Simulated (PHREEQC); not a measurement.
Consider water at 5 °C with 0.0014 mol/kgw NH4HF2 and 0.0006 mol/kgw H2SiF6. Closed to the air; pH follows from the charge balance.

All values are PHREEQC results (ion-association model, wateq4f.dat), not measurements.

Give the saturation index SI = log(IAP/K) of SiO2(a) (SiO2), Chalcedony (SiO2), Quartz (SiO2), before anything precipitates. Which could form?

SiO2(a) -2.24; Chalcedony -1.33; Quartz -0.83. All of them are undersaturated. (pH 2.97.)

Constants without temperature data keep their 25 °C values here. SiF6-2 is the database's only silicon fluoride.

A positive SI says that a solid can form, not how fast.
